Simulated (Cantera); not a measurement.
Cantera run:

```python
import numpy as np
import cantera as ct

gas_names = """
    C CN CO CO2 C2 CCN CNC C2N2 C2O C3 C3O2 C4 C4N2 C5 N NCO NO NO2 NO3 N2 N2O O O2 O3 Si SiC SiC2 SiN
    SiO SiO2 Si2 Si2C Si2N Si3
""".split()
cond_names = """
    C(gr) Si(cr) Si(L) SiC(b) SiO2(Lqz) SiO2(hqz) SiO2(L) Si2N2O(s) Si3N4(a)
""".split()


# ... load() reads the species with a 1 bar reference pressure and builds the phases ...
atoms = {
    'Si': {'Si': 1},
    'CO2': {'C': 1, 'O': 2},
    'N2': {'N': 2},
}
top_T = {'C(gr)': 4500, 'SiC(b)': 3050, 'Si2N2O(s)': 2100, 'Si3N4(a)': 2400}  # K; cautious upper limits of use, not melting points


# ... equilibrate(T, P, feed) seeds the gas with the atoms and calls Mixture.equilibrate('TP', solver="vcs", rtol=1e-11, max_steps=5000) ...
results = []
P = 14  # Pa
for T in [1073, 1173, 1273, 1373, 1473, 1573, 1673, 1773, 1873, 1973, 2073, 2173]:
    for m in [29, 48, 81, 130, 220, 370, 620]:
        feed = {'Si': 1, 'CO2': 1.5, 'N2': m}  # mol
        mix = equilibrate(T, P, feed)
        results.append((T, P, feed, dict(zip(mix.species_names, mix.species_moles))))

for T, P, feed, n in results:
    print(f"{T:7g} {feed['N2']:10.4g}  " + (" + ".join(c for c in cond_names if n.get(c, 0) > 1e-12) or "gas only"))
```

It prints:

```
   1073         29  SiO2(hqz) + Si2N2O(s)
   1073         48  SiO2(hqz) + Si2N2O(s)
   1073         81  SiO2(hqz) + Si2N2O(s)
   1073        130  SiO2(hqz) + Si2N2O(s)
   1073        220  SiO2(hqz) + Si2N2O(s)
   1073        370  SiO2(hqz) + Si2N2O(s)
   1073        620  SiO2(hqz) + Si2N2O(s)
   1173         29  SiO2(hqz) + Si2N2O(s)
   1173         48  SiO2(hqz) + Si2N2O(s)
   1173         81  SiO2(hqz) + Si2N2O(s)
   1173        130  SiO2(hqz) + Si2N2O(s)
   1173        220  SiO2(hqz) + Si2N2O(s)
   1173        370  SiO2(hqz) + Si2N2O(s)
   1173        620  SiO2(hqz) + Si2N2O(s)
   1273         29  SiO2(hqz) + Si2N2O(s)
   1273         48  SiO2(hqz) + Si2N2O(s)
   1273         81  SiO2(hqz) + Si2N2O(s)
   1273        130  SiO2(hqz) + Si2N2O(s)
   1273        220  SiO2(hqz) + Si2N2O(s)
   1273        370  SiO2(hqz) + Si2N2O(s)
   1273        620  SiO2(hqz) + Si2N2O(s)
   1373         29  SiO2(hqz) + Si2N2O(s)
   1373         48  SiO2(hqz) + Si2N2O(s)
   1373         81  SiO2(hqz)
   1373        130  SiO2(hqz)
   1373        220  SiO2(hqz)
   1373        370  SiO2(hqz)
   1373        620  SiO2(hqz)
   1473         29  SiO2(hqz)
   1473         48  SiO2(hqz)
   1473         81  SiO2(hqz)
   1473        130  SiO2(hqz)
   1473        220  SiO2(hqz)
   1473        370  SiO2(hqz)
   1473        620  SiO2(hqz)
   1573         29  SiO2(hqz)
   1573         48  SiO2(hqz)
   1573         81  SiO2(hqz)
   1573        130  SiO2(hqz)
   1573        220  SiO2(hqz)
   1573        370  SiO2(hqz)
   1573        620  SiO2(hqz)
   1673         29  SiO2(hqz)
   1673         48  SiO2(hqz)
   1673         81  SiO2(hqz)
   1673        130  SiO2(hqz)
   1673        220  SiO2(hqz)
   1673        370  SiO2(hqz)
   1673        620  SiO2(hqz)
   1773         29  SiO2(L)
   1773         48  SiO2(L)
   1773         81  SiO2(L)
   1773        130  SiO2(L)
   1773        220  gas only
   1773        370  gas only
   1773        620  gas only
   1873         29  gas only
   1873         48  gas only
   1873         81  gas only
   1873        130  gas only
   1873        220  gas only
   1873        370  gas only
   1873        620  gas only
   1973         29  gas only
   1973         48  gas only
   1973         81  gas only
   1973        130  gas only
   1973        220  gas only
   1973        370  gas only
   1973        620  gas only
   2073         29  gas only
   2073         48  gas only
   2073         81  gas only
   2073        130  gas only
   2073        220  gas only
   2073        370  gas only
   2073        620  gas only
   2173         29  gas only
   2173         48  gas only
   2173         81  gas only
   2173        130  gas only
   2173        220  gas only
   2173        370  gas only
   2173        620  gas only
```

These are equilibrium values from Cantera (NASA tables, ideal gas, pure condensed phases), not measurements of a reactor. N2 is the only nitrogen source here; it is nearly inert below about 1500 K, so the nitride shown seldom forms there in practice. Mutual solubility and eutectic melting of coexisting phases are not modelled. The tables hold silica as quartz up to 1696 K and as liquid above; real silica turns to tridymite and cristobalite and melts near 1996 K.
